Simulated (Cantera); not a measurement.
Mixture: 7.51 % CH₃OH, 19.5 % O₂, 73.0 % N₂, equivalence ratio 0.58, at 2.27 atm, adiabatic and at constant pressure. Ignition delay is the time to a rise of 400 K.

Detailed kinetics in Cantera: GRI-Mech 3.0 (53 species, 325 reactions). GRI-Mech 3.0 was tuned for natural gas; its chemistry of methanol as a main component is partial and can be far from experiment.

### Question
At T0 = 1650 K, what is the delay, and which 6 reactions control it most (d ln τ / d ln k, from doubling and halving each rate constant)?

### Answer
The delay is 39.7 µs.
| reaction | d ln τ / d ln k | faster rate |
|---|---|---|
| 2 OH (+M) <=> H2O2 (+M) | -0.23 | shortens it |
| H + O2 <=> O + OH | -0.21 | shortens it |
| CH2O + HO2 <=> H2O2 + HCO | -0.20 | shortens it |
| CH3 + OH (+M) <=> CH3OH (+M) | -0.18 | shortens it |
| CH3OH + OH <=> CH3O + H2O | -0.17 | shortens it |
| CH2(S) + H2O (+M) <=> CH3OH (+M) | -0.15 | shortens it |
